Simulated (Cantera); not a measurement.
An adiabatic, constant-volume homogeneous reactor starts with C₂H₄ : O₂ : N₂ = 1 : 8.57 : 32.2 (molar parts), at 1725 K and 1.30 bar.

Detailed kinetics in Cantera: GRI-Mech 3.0 (53 species, 325 reactions). GRI-Mech 3.0 was tuned for natural gas; its chemistry of ethylene as a main component is partial and can be far from experiment.

x: mole fraction; the columns are a selection and need not sum to one.

```csv
t (s),T (K),P (bar),x C₂H₄,x O₂,x CH₃,x HCO,x C₂H₆,x H₂O,x HCN
7.00e-6,1725,1.30,0.0238,0.205,1.60e-5,5.69e-7,1.68e-9,1.22e-5,<1e-12
1.95e-5,2212,1.72,?,?,?,?,4.91e-12,0.0373,?
5.45e-5,2369,1.83,<1e-12,0.126,<1e-12,8.59e-9,<1e-12,0.0357,2.27e-12
0.000152,2545,1.94,<1e-12,0.129,<1e-12,2.16e-9,<1e-12,0.0396,3.27e-12
0.000424,2608,1.98,<1e-12,0.129,<1e-12,1.08e-9,<1e-12,0.0413,4.20e-12
0.00118,2604,1.98,<1e-12,0.127,<1e-12,1.02e-9,<1e-12,0.0415,5.31e-12
0.00330,2592,1.97,<1e-12,0.124,<1e-12,9.28e-10,<1e-12,0.0417,6.95e-12
0.00921,2580,1.96,<1e-12,0.121,<1e-12,8.46e-10,<1e-12,0.0420,8.06e-12
0.0257,2577,1.96,<1e-12,0.121,<1e-12,8.26e-10,<1e-12,0.0420,8.26e-12
0.0717,2577,1.96,<1e-12,0.121,<1e-12,8.26e-10,<1e-12,0.0420,8.26e-12
0.200,2577,1.96,<1e-12,0.121,<1e-12,8.26e-10,<1e-12,0.0420,8.26e-12
```

Problem. Some entries are withheld; supply them.

Solution. 
- 1.95e-5, x C₂H₄: 2.38e-7
- 1.95e-5, x O₂: 0.141
- 1.95e-5, x CH₃: 3.92e-6
- 1.95e-5, x HCO: 2.07e-6
- 1.95e-5, x HCN: 3.50e-7
